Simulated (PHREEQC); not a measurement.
## Acid mine or pickling water: speciation

A made-up water analysis in mmol/kgw, 25 °C, pH 1.95, pe 9.8:

```csv
constituent,mmol/kgw
Na,94.8
K,3.37
Ca,2.86
Mg,16.9
Cl,9.18
S(6),74.4
Ba,0.02
Sr,0.045
```

Valence states are taken as typed.

The numbers come from PHREEQC with the ion-association model, wateq4f.dat.

This is a speciation only: nothing precipitates in the calculation.

Problem. What ionic strength, charge-balance error does the model give?

Solution. ionic strength 0.171 mol/kgw; charge-balance error 5.1 %.

Problem. In which forms is Ba present?

Solution. BaSO4 65 %, Ba+2 35 % of the Ba.

Saturation is exceeded, for instance for Barite; the values hold only as long as no solid forms.
